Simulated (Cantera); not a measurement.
**Gas-phase reforming**

An isothermal, constant-pressure homogeneous reactor starts with CH₄ : CO₂ : H₂ : N₂ = 1 : 1.8 : 0.062 : 0.004 (molar parts), at 1350 K and 0.987 atm.

Detailed kinetics in Cantera: GRI-Mech 3.0 (53 species, 325 reactions).

```json
[
 {"t (s)": "0.000500", "x CH₄": "0.349", "x CO₂": "0.628", "x H₂": "0.0216", "x CH₂CO": "<1e-12", "x OH": "1.02e-10", "x HO₂": "<1e-12", "x H₂O": "2.97e-7"},
 {"t (s)": "0.00106", "x CH₄": "0.349", "x CO₂": "0.628", "x H₂": "0.0216", "x CH₂CO": "<1e-12", "x OH": "1.71e-10", "x HO₂": "<1e-12", "x H₂O": "1.13e-6"},
 {"t (s)": "0.00226", "x CH₄": "0.349", "x CO₂": "0.628", "x H₂": "0.0216", "x CH₂CO": "<1e-12", "x OH": "2.17e-10", "x HO₂": "<1e-12", "x H₂O": "3.65e-6"},
 {"t (s)": "0.00480", "x CH₄": "0.349", "x CO₂": "0.628", "x H₂": "0.0217", "x CH₂CO": "2.00e-12", "x OH": "2.34e-10", "x HO₂": "<1e-12", "x H₂O": "9.73e-6"},
 {"t (s)": "0.0102", "x CH₄": "0.349", "x CO₂": "0.628", "x H₂": "0.0217", "x CH₂CO": "1.17e-11", "x OH": "2.59e-10", "x HO₂": "<1e-12", "x H₂O": "2.38e-5"},
 {"t (s)": "0.0217", "x CH₄": "0.349", "x CO₂": "0.628", "x H₂": "0.0217", "x CH₂CO": "6.67e-11", "x OH": "3.03e-10", "x HO₂": "<1e-12", "x H₂O": "5.77e-5"},
 {"t (s)": "0.0461", "x CH₄": "0.348", "x CO₂": "0.628", "x H₂": "0.0219", "x CH₂CO": "3.84e-10", "x OH": "3.71e-10", "x HO₂": "<1e-12", "x H₂O": "0.000144"},
 {"t (s)": "0.0980", "x CH₄": "0.347", "x CO₂": "0.627", "x H₂": "0.0223", "x CH₂CO": "2.11e-9", "x OH": "4.60e-10", "x HO₂": "<1e-12", "x H₂O": "0.000366"},
 {"t (s)": "0.208", "x CH₄": "0.346", "x CO₂": "0.626", "x H₂": "0.0234", "x CH₂CO": "9.85e-9", "x OH": "5.57e-10", "x HO₂": "<1e-12", "x H₂O": "0.000919"},
 {"t (s)": "0.443", "x CH₄": "0.341", "x CO₂": "0.623", "x H₂": "0.0263", "x CH₂CO": "3.91e-8", "x OH": "7.00e-10", "x HO₂": "<1e-12", "x H₂O": "0.00223"},
 {"t (s)": "0.941", "x CH₄": "0.332", "x CO₂": "0.616", "x H₂": "0.0327", "x CH₂CO": "1.50e-7", "x OH": "1.01e-9", "x HO₂": "<1e-12", "x H₂O": "0.00545"},
 {"t (s)": "2.00", "x CH₄": "0.314", "x CO₂": "0.599", "x H₂": "0.0438", "x CH₂CO": "5.43e-7", "x OH": "1.70e-9", "x HO₂": "<1e-12", "x H₂O": "0.0139"}
]
```
x: mole fraction; the columns are a selection and need not sum to one.

Equilibrium at this temperature and pressure: CH₄ 6.36e-6, CO₂ 0.0718, H₂ 0.331, CH₂CO 4.78e-11, OH 6.27e-9, HO₂ <1e-12, H₂O 0.0927 (gas phase only).
